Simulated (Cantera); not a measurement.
Source: NASA polynomial tables (part measured, part estimated), evaluated in Cantera. Values are per mole of reaction as written; species without (g) are pure solids or liquids, kept so even where they would boil at 1 bar. TiC: taken at fixed stoichiometry.

3 C2H4(g) + 6 TiCl2 = 4 TiCl3 + 4 CH3(g) + 2 TiC, with ΔH° = 267.9 kJ and ΔS° = 201.9 J/K at 300 K.

Question: How far is the shortcut ΔG° ≈ ΔH°(300 K) − T·ΔS°(300 K) from the full temperature-dependent value at 375, 400, 425, 450, 475, 500 K?

Answer: 
| T (K) | shortcut (kJ) | full (kJ) | difference (kJ) | difference in log10 K |
|---|---|---|---|---|
| 375 | 192.2 | 191.7 | 0.5 | -0.07 |
| 400 | 187.1 | 186.3 | 0.9 | -0.11 |
| 425 | 182.1 | 180.8 | 1.3 | -0.16 |
| 450 | 177.0 | 175.3 | 1.8 | -0.20 |
| 475 | 172.0 | 169.7 | 2.3 | -0.25 |
| 500 | 166.9 | 164.1 | 2.9 | -0.30 |
The shortcut ignores the heat-capacity change of the reaction.
